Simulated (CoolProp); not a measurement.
A single-stage vapour-compression cycle with the fluid: evaporating at 319.15 K (dew point), condensing at 351.15 K (bubble point), superheat 8 K, subcooling 5 K, compressor efficiency 0.85, no pressure losses. The same conditions are run with several fluids, on thermodynamics alone (safety and materials aside).

Values from CoolProp's reference Helmholtz-energy equation of state of each fluid (cyclopropane: Polt 1992; isohexane: Lemmon 2006; acetone: Lemmon 2006; n-perfluoropentane: Gao 2022; R141b: Lemmon 2006; R1224YDZ: Akasaka 2023). The equations of Platzer and Polt are older, rougher fits.

```
fluid               cooling COP  pressure ratio  discharge temperature (K)  refrigerating effect (kJ/kg)  volumetric capacity (kJ/m³)
------------------  -----------  --------------  -------------------------  ----------------------------  ---------------------------
cyclopropane                [?]             [?]                      368.1                           314                         7160
isohexane                  7.72            2.74                      351.2                           283                          582
acetone                    7.94             [?]                      371.6                           464                          729
n-perfluoropentane          [?]            2.52                      351.1                          62.1                         1280
R141b                      7.83            2.48                        [?]                           190                         1380
R1224YDZ                    [?]            2.38                      354.9                           127                         2240
```

Task: What belongs in the gaps?

Result: 
- cyclopropane, cooling COP: 7.17
- cyclopropane, pressure ratio: 1.98
- acetone, pressure ratio: 2.87
- n-perfluoropentane, cooling COP: 6.92
- R141b, discharge temperature (K): 361.3
- R1224YDZ, cooling COP: 7.49

The compression ends wet for: isohexane; n-perfluoropentane.
